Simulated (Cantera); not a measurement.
## Reactions in the system Cl-H-Li-N

Cantera with NASA thermochemical tables; ideal gases at 1 bar, condensed phases pure. Values are per mole of reaction as written; species without (g) are pure solids or liquids, kept so even where they would boil at 1 bar.

6 Li + N2(g) + 8 HCl(g) → 6 LiCl(g) + 2 NH4Cl

```json
[
 {"T (K)": "448", "ΔH° (kJ)": "-1067.9", "ΔS° (J/K)": "-402.7", "ΔG° (kJ)": "-887.5", "log10 K": "103.48", "condensed phases": "Li(s), NH4Cl(s)"},
 {"T (K)": "498", "ΔH° (kJ)": "-1080.3", "ΔS° (J/K)": "-429.9", "ΔG° (kJ)": "-866.2", "log10 K": "90.86", "condensed phases": "Li(l), NH4Cl(s)"},
 {"T (K)": "548", "ΔH° (kJ)": "-1082.5", "ΔS° (J/K)": "-434.0", "ΔG° (kJ)": "-844.6", "log10 K": "80.51", "condensed phases": "Li(l), NH4Cl(s)"},
 {"T (K)": "598", "ΔH° (kJ)": "-1083.9", "ΔS° (J/K)": "-436.6", "ΔG° (kJ)": "-822.9", "log10 K": "71.87", "condensed phases": "Li(l), NH4Cl(s)"},
 {"T (K)": "648", "ΔH° (kJ)": "-1084.8", "ΔS° (J/K)": "-438.0", "ΔG° (kJ)": "-801.0", "log10 K": "64.57", "condensed phases": "Li(l), NH4Cl(s)"},
 {"T (K)": "698", "ΔH° (kJ)": "-1085.1", "ΔS° (J/K)": "-438.4", "ΔG° (kJ)": "-779.1", "log10 K": "58.30", "condensed phases": "Li(l), NH4Cl(s)"},
 {"T (K)": "748", "ΔH° (kJ)": "-1084.8", "ΔS° (J/K)": "-438.1", "ΔG° (kJ)": "-757.2", "log10 K": "52.87", "condensed phases": "Li(l), NH4Cl(s)"}
]
```
